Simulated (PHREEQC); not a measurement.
## Buffer

Make-up at 20 °C: 2.2 mmol/kgw NaHCO3, 1.7 mmol/kgw Na2HPO4 and 5.4 mmol/kgw KCl. Closed to the air; pH follows from the charge balance.

Computed with PHREEQC (ion-association model, phreeqc.dat).

Each row changes one thing in this solution. This is a speciation only: nothing precipitates in the calculation.

| case | pH | ionic strength (mol/kgw) | HPO4-2 (mol/kgw) | CO3-2 (mol/kgw) | H2PO4- (mol/kgw) | NaHPO4- (mol/kgw) | SI of Sylvite (KCl) | SI of Halite (NaCl) |
|---|---|---|---|---|---|---|---|---|
| as made | 8.62 | 0.0126 | 0.00163 | 5.15e-5 | 4.68e-5 | 1.14e-5 | -5.51 | -6.19 |
| temperature from 20 to 45 °C | 8.44 | 0.0126 | 0.00162 | 5.21e-5 | 6.05e-5 | 1.10e-5 | -5.63 | -6.21 |
| Na2HPO4 from 0.0017 to 0.00017 mol/kgw | 8.36 | 0.00812 | 0.000160 | 2.71e-5 | 8.80e-6 | 5.46e-7 | -5.49 | ___ |
| Na2HPO4 replaced by (NH4)2HPO4 at the same molality | 8.13 | 0.0124 | 0.00155 | 1.68e-5 | 0.000137 | 4.26e-6 | -5.51 | -6.59 |
| diluted 5-fold with water | ___ | 0.00254 | 0.000328 | 9.33e-6 | 1.05e-5 | 5.76e-7 | -6.86 | -7.53 |
| NaHCO3 from 0.0022 to 0.0044 mol/kgw | 8.50 | 0.0149 | 0.00161 | 8.02e-5 | 5.96e-5 | 1.52e-5 | -5.52 | -6.05 |
| 6.9e-05 mol/kgw CO2 added | 8.37 | 0.0126 | 0.00160 | 2.99e-5 | 8.19e-5 | 1.11e-5 | -5.51 | -6.18 |

Problem. What belongs in the gaps?

Solution. 
- Na2HPO4 from 0.0017 to 0.00017 mol/kgw, SI of Halite (NaCl): -6.51
- diluted 5-fold with water, pH: 8.64

Species that the database lacks are ignored. Constants without temperature data keep their 25 °C values here.
